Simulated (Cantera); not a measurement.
A perfectly stirred reactor is fed with 6.37 % C₂H₆, 15.9 % O₂, 77.7 % N₂, at 500000 Pa; it is adiabatic with a 625 K inlet, and is followed from long to short residence time, starting on the burning branch (τ in s: 0.37, 0.14, 0.052, 0.02, 0.0074, 0.0028, 0.0011, 0.0004, 0.00015, 5.7e-05, 2.1e-05, 8.1e-06).

Cantera simulation using GRI-Mech 3.0 (53 species, 325 reactions); the numbers are that mechanism's predictions, not measurements.

Task: Predict: blow-out, bracketed by the residence times tried; x(C₂H₆) at τ = 0.370 s; x(O₂) at τ = 0.370 s; x(C₂H₂) at τ = 0.370 s; x(H) at τ = 0.370 s; x(H₂O) at τ = 0.370 s; x(C₂H₆) at τ = 1.10 ms; x(O₂) at τ = 1.10 ms; x(C₂H₂) at τ = 1.10 ms; x(H) at τ = 1.10 ms; x(H₂O) at τ = 1.10 ms.

Result: 
```
Property                                                                       Result
------------------------------------------------  -----------------------------------
blow-out, bracketed by the residence times tried  burning at 0.150 ms, out at 57.0 µs
x(C₂H₆) at τ = 0.370 s                                                        1.31e-7
x(O₂) at τ = 0.370 s                                                          1.99e-5
x(C₂H₂) at τ = 0.370 s                                                        3.32e-5
x(H) at τ = 0.370 s                                                          0.000267
x(H₂O) at τ = 0.370 s                                                           0.130
x(C₂H₆) at τ = 1.10 ms                                                        3.27e-5
x(O₂) at τ = 1.10 ms                                                          0.00202
x(C₂H₂) at τ = 1.10 ms                                                        0.00160
x(H) at τ = 1.10 ms                                                          0.000811
x(H₂O) at τ = 1.10 ms                                                           0.132
```
